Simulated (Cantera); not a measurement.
**Stirred combustor or abatement burner**

A perfectly stirred reactor is fed with 7.13 % C2H4, 19.5 % O2, 73.4 % N2, equivalence ratio 1.1, at 1100000 Pa; it is adiabatic with a 673 K inlet, and is followed from long to short residence time, starting on the burning branch (τ in s: 0.024, 0.013, 0.0068, 0.0036, 0.0019, 0.001, 0.00054, 0.00029, 0.00015, 8.1e-05, 4.3e-05, 2.3e-05, 1.2e-05).

Model: GRI-Mech 3.0 (53 species, 325 reactions), integrated in Cantera. GRI-Mech 3.0 was tuned for natural gas; its chemistry of ethylene as a main component is partial and can be far from experiment.

```tsv
τ (s)	T (K)	x C2H4	x O2	x NO2	x CH4	x HCO
0.024	2646	2.96e-7	0.00317	1.01e-6	4.91e-8	7.47e-8
0.013	2646	5.42e-7	0.00325	9.92e-7	8.84e-8	8.17e-8
0.0068	2644	1.02e-6	0.00340	9.57e-7	1.61e-7	9.58e-8
0.0036	2641	1.87e-6	0.00366	9.09e-7	2.83e-7	1.22e-7
0.0019	2636	3.41e-6	0.00407	8.49e-7	4.78e-7	1.71e-7
0.0010	2626	6.10e-6	0.00471	7.87e-7	7.69e-7	2.64e-7
0.00054	2610	1.05e-5	0.00561	7.31e-7	1.15e-6	4.27e-7
0.00029	2588	1.76e-5	0.00685	6.77e-7	1.67e-6	7.24e-7
0.00015	2555	3.01e-5	0.00858	6.13e-7	2.41e-6	1.31e-6
8.1e-5	2515	4.91e-5	0.0106	5.40e-7	3.43e-6	2.31e-6
4.3e-5	2466	8.13e-5	0.0131	4.51e-7	5.18e-6	4.18e-6
2.3e-5	2408	0.000137	0.0162	3.60e-7	8.48e-6	7.57e-6
1.2e-5	2338	0.000245	0.0202	2.69e-7	1.60e-5	1.42e-5
```
x: mole fraction; the columns are a selection and need not sum to one.
